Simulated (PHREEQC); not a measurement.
PHREEQC input (ion-association model, phreeqc.dat):

```
SOLUTION 1
  temp 25
  units mol/kgw
  pH 7 charge
  K 0.00394
  S(6) 0.00032
  Cl 0.0079
  Li 0.0079
END
```

Output (species under 1e-08 mol/kgw left out):

```
Initial solution 1.

-----------------------------Solution composition------------------------------

	Elements           Molality       Moles

	Cl                7.900e-03   7.900e-03
	K                 3.940e-03   3.940e-03
	Li                7.900e-03   7.900e-03
	S(6)              3.200e-04   3.200e-04

----------------------------Description of solution----------------------------

                                       pH  =  11.464      Charge balance
                                       pe  =   4.000
    Specific Conductance (µS/cm,  25°C)  = 1755
                        Density (g/cm³)  =   0.99746
                               Volume (L)  =   1.00313
                        Activity of water  =   1.000
                 Ionic strength (mol/kgw)  =   1.214e-02
                       Mass of water (kg)  =   1.000e+00
                 Total alkalinity (eq/kg)  =   3.300e-03
                       Temperature (°C)  =  25.00
                  Electrical balance (eq)  =  -1.391e-16
 Percent error, 100*(Cat-|An|)/(Cat+|An|)  =  -0.00
                               Iterations  =   8
                                  Total H  = 1.110157e+02
                                  Total O  = 5.551080e+01

----------------------------Distribution of species----------------------------

                                               Log       Log       Log    mole V
   Species          Molality    Activity  Molality  Activity     Gamma  cm³/mol

   OH-             3.300e-03   2.942e-03    -2.481    -2.531    -0.050     -4.02
   H2O             5.551e+01   9.996e-01     1.744    -0.000     0.000     18.07
Cl            7.900e-03
   Cl-             7.900e-03   7.050e-03    -2.102    -2.152    -0.049     18.15
K             3.940e-03
   K+              3.935e-03   3.509e-03    -2.405    -2.455    -0.050      9.08
   KSO4-           5.448e-06   4.890e-06    -5.264    -5.311    -0.047     34.18
Li            7.900e-03
   Li+             7.893e-03   7.097e-03    -2.103    -2.149    -0.046     -1.34
   LiSO4-          6.855e-06   6.144e-06    -5.164    -5.212    -0.048     (0)
S(6)          3.200e-04
   SO4-2           3.077e-04   1.983e-04    -3.512    -3.703    -0.191     14.81
   LiSO4-          6.855e-06   6.144e-06    -5.164    -5.212    -0.048     (0)
   KSO4-           5.448e-06   4.890e-06    -5.264    -5.311    -0.047     34.18

------------------------------Saturation indices-------------------------------

  Phase               SI** log IAP   log K(298 K,   1 atm)

  H2(g)           -30.98    -34.08   -3.10  H2
  H2O(g)           -1.50     -0.00    1.50  H2O
  O2(g)           -21.33    -24.23   -2.89  O2
  Sylvite          -5.51     -4.61    0.90  KCl

**For a gas, SI = log10(fugacity). Fugacity = pressure * phi / 1 atm.
  For ideal gases, phi = 1.
```

No solid was allowed to form. Rows of some solids may be left out of the saturation table. The pe isn't typed and stays at its default of 4, so the indices of metals, sulfur and redox gases mean little.
